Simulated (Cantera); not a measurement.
An isothermal, constant-pressure homogeneous reactor starts with 0.416 % C2H4, 0.555 % O2, 99.0 % N2, equivalence ratio 2.2, at 1148 K and 1.60 bar.

Computed with Cantera and GRI-Mech 3.0 (53 species, 325 reactions). GRI-Mech 3.0 was tuned for natural gas; its chemistry of ethylene as a main component is partial and can be far from experiment.

One state of this run: x C2H4 = 0.000888; x O2 = 0.00127; x NO = 2.32e-9; x CH2CO = 7.88e-5; x HO2 = 8.40e-7. x: mole fraction; the columns are a selection and need not sum to one.

Q: Which value of t (s) does it belong to?
(A) 0.0326
(B) 0.00120
(C) 2.66
(D) 0.886

A: A, 0.0326
